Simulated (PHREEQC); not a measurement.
Part of a PHREEQC output (ion-association model, phreeqc.dat) (species under 1e-09 mol/kgw left out):

```
Initial solution 1.

-----------------------------Solution composition------------------------------

	Elements           Molality       Moles

	Ca                1.364e-02   1.364e-02
	Cl                8.458e-03   8.458e-03
	K                 1.054e-03   1.054e-03
	Mg                4.496e-03   4.496e-03
	N(5)              6.971e-04   6.971e-04
	Na                4.271e-03   4.271e-03
	S(6)              1.754e-02   1.754e-02
	Sr                6.433e-04   6.433e-04
	Zn                6.597e-06   6.597e-06

----------------------------Description of solution----------------------------

                                       pH  =   3.040
                                       pe  =  11.200
    Specific Conductance (µS/cm,  25°C)  = 3673
                        Density (g/cm³)  =   0.99974
                               Volume (L)  =   1.00314
                        Activity of water  =   0.999
                 Ionic strength (mol/kgw)  =   5.658e-02
                       Mass of water (kg)  =   1.000e+00
                 Total alkalinity (eq/kg)  =  -1.645e-03
                       Temperature (°C)  =  25.00
                  Electrical balance (eq)  =   3.039e-04
 Percent error, 100*(Cat-|An|)/(Cat+|An|)  =   0.47
                               Iterations  =   5
                                  Total H  = 1.110141e+02
                                  Total O  = 5.557846e+01

----------------------------Distribution of species----------------------------

                                               Log       Log       Log    mole V
   Species          Molality    Activity  Molality  Activity     Gamma  cm³/mol

   H+              1.075e-03   9.120e-04    -2.969    -3.040    -0.071      0.00
   H2O             5.551e+01   9.992e-01     1.744    -0.000     0.000     18.07
Ca            1.364e-02
   Ca+2            9.724e-03   4.449e-03    -2.012    -2.352    -0.340    -17.59
   CaSO4           3.884e-03   3.935e-03    -2.411    -2.405     0.006      7.50
   CaHSO4+         2.898e-05   2.359e-05    -4.538    -4.627    -0.089     (0)
Cl            8.458e-03
   Cl-             8.458e-03   6.819e-03    -2.073    -2.166    -0.094     18.27
   ZnCl+           4.262e-08   3.445e-08    -7.370    -7.463    -0.092    -13.96
K             1.054e-03
   K+              1.019e-03   8.201e-04    -2.992    -3.086    -0.094      9.18
   KSO4-           3.489e-05   2.866e-05    -4.457    -4.543    -0.085     34.30
Mg            4.496e-03
   Mg+2            2.918e-03   1.371e-03    -2.535    -2.863    -0.328    -21.29
   MgSO4           1.578e-03   1.599e-03    -2.802    -2.796     0.006      5.84
N(5)          6.971e-04
   NO3-            6.971e-04   5.559e-04    -3.157    -3.255    -0.098     29.69
Na            4.271e-03
   Na+             4.167e-03   3.408e-03    -2.380    -2.468    -0.087     -1.19
   NaSO4-          1.034e-04   8.497e-05    -3.985    -4.071    -0.085     15.58
S(6)          1.754e-02
   SO4-2           1.117e-02   4.975e-03    -1.952    -2.303    -0.351     15.29
   CaSO4           3.884e-03   3.935e-03    -2.411    -2.405     0.006      7.50
   MgSO4           1.578e-03   1.599e-03    -2.802    -2.796     0.006      5.84
   HSO4-           5.419e-04   4.411e-04    -3.266    -3.355    -0.089     40.47
   SrSO4           1.967e-04   1.993e-04    -3.706    -3.700     0.006     24.24
   NaSO4-          1.034e-04   8.497e-05    -3.985    -4.071    -0.085     15.58
   KSO4-           3.489e-05   2.866e-05    -4.457    -4.543    -0.085     34.30
   CaHSO4+         2.898e-05   2.359e-05    -4.538    -4.627    -0.089     (0)
   ZnSO4           2.161e-06   2.189e-06    -5.665    -5.660     0.006     21.71
   Zn(SO4)2-2      2.015e-07   8.851e-08    -6.696    -7.053    -0.357    -11.94
Sr            6.433e-04
   Sr+2            4.465e-04   2.055e-04    -3.350    -3.687    -0.337    -17.27
   SrSO4           1.967e-04   1.993e-04    -3.706    -3.700     0.006     24.24
Zn            6.597e-06
   Zn+2            4.192e-06   1.877e-06    -5.378    -5.727    -0.349    -24.82
   ZnSO4           2.161e-06   2.189e-06    -5.665    -5.660     0.006     21.71
   Zn(SO4)2-2      2.015e-07   8.851e-08    -6.696    -7.053    -0.357    -11.94
   ZnCl+           4.262e-08   3.445e-08    -7.370    -7.463    -0.092    -13.96

------------------------------Saturation indices-------------------------------

  Phase               SI** log IAP   log K(298 K,   1 atm)

  Celestite         0.67     -5.99   -6.66  SrSO4
  Gypsum           -0.07     -4.66   -4.58  CaSO4:2H2O
  H2(g)           -28.53    -31.63   -3.10  H2
  H2O(g)           -1.50     -0.00    1.50  H2O
  Halite           -6.20     -4.63    1.57  NaCl
  O2(g)           -26.23    -29.12   -2.89  O2
  Sylvite          -6.15     -5.25    0.90  KCl
  Zn(OH)2(e)      -11.15      0.35   11.50  Zn(OH)2

**For a gas, SI = log10(fugacity). Fugacity = pressure * phi / 1 atm.
  For ideal gases, phi = 1.
```

Question: What share of the K does its main species hold, and what mean charge does dissolved K carry?

Answer: K+ holds 97 % of the K; over all its species the charge per K is 0.93.

This is a speciation only: nothing precipitates in the calculation. Examples of supersaturated solids here: Celestite. Others may be too. Complexes and solids missing from the database can't appear. Rows of some solids may be left out of the saturation table.
